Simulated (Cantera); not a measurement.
Cantera run:

```python
import numpy as np
import cantera as ct

gas_names = """
    C CN CO CO2 C2 CCN CNC C2N2 C2O C3 C3O2 C4 C4N2 C5 N NCO NO NO2 NO3 N2 N2O O O2 O3 Si SiC SiC2 SiN
    SiO SiO2 Si2 Si2C Si2N Si3
""".split()
cond_names = """
    C(gr) Si(cr) Si(L) SiC(b) SiO2(Lqz) SiO2(hqz) SiO2(L) Si2N2O(s) Si3N4(a)
""".split()


# ... load() reads the species with a 1 bar reference pressure and builds the phases ...
atoms = {
    'SiC': {'Si': 1, 'C': 1},
    'N2O': {'N': 2, 'O': 1},
    'N2': {'N': 2},
    'CO2': {'C': 1, 'O': 2},
}
top_T = {'C(gr)': 4500, 'SiC(b)': 3050, 'Si2N2O(s)': 2100, 'Si3N4(a)': 2400}  # K; cautious upper limits of use, not melting points


# ... equilibrate(T, P, feed) seeds the gas with the atoms and calls Mixture.equilibrate('TP', solver="vcs", rtol=1e-11, max_steps=5000) ...
results = []
P = 5800  # Pa
for T in [1523, 1573, 1623, 1673, 1723, 1773, 1823, 1873, 1923, 1973, 2023]:
    for m in [3.8, 5.3, 7.5, 11, 15, 21, 30, 43, 61, 86]:
        feed = {'SiC': 1, 'N2O': 0.045, 'N2': m, 'CO2': 0.13}  # mol
        mix = equilibrate(T, P, feed)
        results.append((T, P, feed, dict(zip(mix.species_names, mix.species_moles))))

for T, P, feed, n in results:
    print(f"{T:7g} {feed['N2']:10.4g}  " + (" + ".join(c for c in cond_names if n.get(c, 0) > 1e-12) or "gas only"))
```

Result:

```
   1523        3.8  C(gr) + SiC(b) + Si2N2O(s)
   1523        5.3  C(gr) + SiC(b) + Si2N2O(s)
   1523        7.5  C(gr) + SiC(b) + Si2N2O(s)
   1523         11  C(gr) + SiC(b) + Si2N2O(s)
   1523         15  C(gr) + SiC(b) + Si2N2O(s)
   1523         21  C(gr) + SiC(b) + Si2N2O(s)
   1523         30  C(gr) + SiC(b) + Si2N2O(s)
   1523         43  C(gr) + SiC(b) + Si2N2O(s)
   1523         61  C(gr) + SiC(b) + Si2N2O(s)
   1523         86  C(gr) + SiC(b) + Si2N2O(s)
   1573        3.8  C(gr) + SiC(b) + Si2N2O(s)
   1573        5.3  C(gr) + SiC(b) + Si2N2O(s)
   1573        7.5  C(gr) + SiC(b) + Si2N2O(s)
   1573         11  C(gr) + SiC(b) + Si2N2O(s)
   1573         15  C(gr) + SiC(b) + Si2N2O(s)
   1573         21  C(gr) + SiC(b) + Si2N2O(s)
   1573         30  SiC(b) + Si2N2O(s)
   1573         43  SiC(b) + Si2N2O(s)
   1573         61  SiC(b) + Si2N2O(s)
   1573         86  SiC(b) + Si2N2O(s)
   1623        3.8  C(gr) + SiC(b) + Si2N2O(s)
   1623        5.3  SiC(b) + Si2N2O(s)
   1623        7.5  SiC(b) + Si2N2O(s)
   1623         11  SiC(b) + Si2N2O(s)
   1623         15  SiC(b) + Si2N2O(s)
   1623         21  SiC(b) + Si2N2O(s)
   1623         30  SiC(b) + Si2N2O(s)
   1623         43  SiC(b) + Si2N2O(s)
   1623         61  SiC(b) + Si2N2O(s)
   1623         86  SiC(b) + Si2N2O(s)
   1673        3.8  SiC(b) + Si2N2O(s)
   1673        5.3  SiC(b) + Si2N2O(s)
   1673        7.5  SiC(b) + Si2N2O(s)
   1673         11  SiC(b) + Si2N2O(s)
   1673         15  SiC(b) + Si2N2O(s)
   1673         21  SiC(b) + Si2N2O(s)
   1673         30  SiC(b) + Si2N2O(s)
   1673         43  SiC(b) + Si2N2O(s)
   1673         61  SiC(b) + Si2N2O(s)
   1673         86  SiC(b) + Si2N2O(s)
   1723        3.8  SiC(b) + Si2N2O(s)
   1723        5.3  SiC(b) + Si2N2O(s)
   1723        7.5  SiC(b) + Si2N2O(s)
   1723         11  SiC(b) + Si2N2O(s)
   1723         15  SiC(b) + Si2N2O(s)
   1723         21  SiC(b) + Si2N2O(s)
   1723         30  SiC(b) + Si2N2O(s)
   1723         43  SiC(b) + Si2N2O(s)
   1723         61  SiC(b) + Si2N2O(s)
   1723         86  SiC(b) + Si2N2O(s)
   1773        3.8  SiC(b) + Si2N2O(s)
   1773        5.3  SiC(b) + Si2N2O(s)
   1773        7.5  SiC(b) + Si2N2O(s)
   1773         11  SiC(b) + Si2N2O(s)
   1773         15  SiC(b) + Si2N2O(s)
   1773         21  SiC(b) + Si2N2O(s)
   1773         30  SiC(b) + Si2N2O(s)
   1773         43  SiC(b) + Si2N2O(s)
   1773         61  SiC(b)
   1773         86  SiC(b)
   1823        3.8  SiC(b) + Si2N2O(s)
   1823        5.3  SiC(b) + Si2N2O(s)
   1823        7.5  SiC(b) + Si2N2O(s)
   1823         11  SiC(b)
   1823         15  SiC(b)
   1823         21  SiC(b)
   1823         30  SiC(b)
   1823         43  SiC(b)
   1823         61  SiC(b)
   1823         86  SiC(b)
   1873        3.8  SiC(b)
   1873        5.3  SiC(b)
   1873        7.5  SiC(b)
   1873         11  SiC(b)
   1873         15  SiC(b)
   1873         21  SiC(b)
   1873         30  SiC(b)
   1873         43  SiC(b)
   1873         61  SiC(b)
   1873         86  SiC(b)
   1923        3.8  SiC(b)
   1923        5.3  SiC(b)
   1923        7.5  SiC(b)
   1923         11  SiC(b)
   1923         15  SiC(b)
   1923         21  SiC(b)
   1923         30  SiC(b)
   1923         43  SiC(b)
   1923         61  SiC(b)
   1923         86  SiC(b)
   1973        3.8  SiC(b)
   1973        5.3  SiC(b)
   1973        7.5  SiC(b)
   1973         11  SiC(b)
   1973         15  SiC(b)
   1973         21  SiC(b)
   1973         30  SiC(b)
   1973         43  SiC(b)
   1973         61  SiC(b)
   1973         86  SiC(b)
   2023        3.8  SiC(b)
   2023        5.3  SiC(b)
   2023        7.5  SiC(b)
   2023         11  SiC(b)
   2023         15  SiC(b)
   2023         21  SiC(b)
   2023         30  SiC(b)
   2023         43  SiC(b)
   2023         61  SiC(b)
   2023         86  SiC(b)
```

Cantera equilibrium calculation (NASA polynomials, part measured and part estimated; ideal gas, pure solids and liquids). Mutual solubility and eutectic melting of coexisting phases are not modelled.
